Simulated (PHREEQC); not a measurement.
Part of a PHREEQC output (ion-association model, phreeqc.dat) (species under 1e-09 mol/kgw left out):

```
Initial solution 1.

-----------------------------Solution composition------------------------------

	Elements           Molality       Moles

	C(4)              1.200e-04   1.200e-04
	Cl                1.080e-01   1.080e-01
	Mg                5.410e-02   5.410e-02
	S(6)              1.000e-04   1.000e-04

----------------------------Description of solution----------------------------

                                       pH  =   5.047      Charge balance
                                       pe  =   4.000
    Specific Conductance (µS/cm,  65°C)  = 20730
                        Density (g/cm³)  =   0.98484
                               Volume (L)  =   1.02063
                        Activity of water  =   0.997
                 Ionic strength (mol/kgw)  =   1.621e-01
                       Mass of water (kg)  =   1.000e+00
                 Total alkalinity (eq/kg)  =   1.350e-17
                       Total CO2 (mol/kg)  =   1.200e-04
                       Temperature (°C)  =  65.00
                  Electrical balance (eq)  =  -4.150e-17
 Percent error, 100*(Cat-|An|)/(Cat+|An|)  =  -0.00
                               Iterations  =   7
                                  Total H  = 1.110125e+02
                                  Total O  = 5.550687e+01

----------------------------Distribution of species----------------------------

                                               Log       Log       Log    mole V
   Species          Molality    Activity  Molality  Activity     Gamma  cm³/mol

   H+              1.130e-05   8.966e-06    -4.947    -5.047    -0.100      0.00
   OH-             1.978e-08   1.398e-08    -7.704    -7.855    -0.151     -3.39
   H2O             5.551e+01   9.972e-01     1.744    -0.001     0.000     18.37
C(4)          1.200e-04
   CO2             1.089e-04   1.131e-04    -3.963    -3.947     0.016     36.47
   HCO3-           8.516e-06   6.335e-06    -5.070    -5.198    -0.129     26.54
   MgHCO3+         2.549e-06   1.829e-06    -5.594    -5.738    -0.144      6.19
   MgCO3           1.585e-09   1.646e-09    -8.800    -8.784     0.016    -17.09
Cl            1.080e-01
   Cl-             1.080e-01   7.710e-02    -0.967    -1.113    -0.146     18.41
Mg            5.410e-02
   Mg+2            5.402e-02   1.799e-02    -1.267    -1.745    -0.478    -22.24
   MgSO4           7.451e-05   7.734e-05    -4.128    -4.112     0.016      6.80
   MgHCO3+         2.549e-06   1.829e-06    -5.594    -5.738    -0.144      6.19
   MgOH+           2.305e-07   1.755e-07    -6.637    -6.756    -0.118     (0)
   MgCO3           1.585e-09   1.646e-09    -8.800    -8.784     0.016    -17.09
S(6)          1.000e-04
   MgSO4           7.451e-05   7.734e-05    -4.128    -4.112     0.016      6.80
   SO4-2           2.547e-05   7.395e-06    -4.594    -5.131    -0.537     17.90
   HSO4-           2.352e-08   1.737e-08    -7.629    -7.760    -0.132     41.88

------------------------------Saturation indices-------------------------------

  Phase               SI** log IAP   log K(338 K,   1 atm)

  CO2(g)           -2.13     -3.95   -1.82  CO2
  H2(g)           -18.26    -21.40   -3.14  H2
  H2O(g)           -0.61     -0.00    0.61  H2O
  O2(g)           -35.13    -38.21   -3.08  O2

**For a gas, SI = log10(fugacity). Fugacity = pressure * phi / 1 atm.
  For ideal gases, phi = 1.
```

What share of the S does its main species hold, and what mean charge does dissolved S carry?

MgSO4 holds 75 % of the S; over all its species the charge per S is -0.51.

No solid was allowed to form. Complexes and solids missing from the database can't appear. Away from 25 °C the constants follow the database's enthalpies or fits; those with neither stay at their 25 °C values. Rows of some solids may be left out of the saturation table. The pe isn't typed and stays at its default of 4, so the indices of metals, sulfur and redox gases mean little. Solids whose constants lack an enthalpy keep their 25 °C log K in the table.
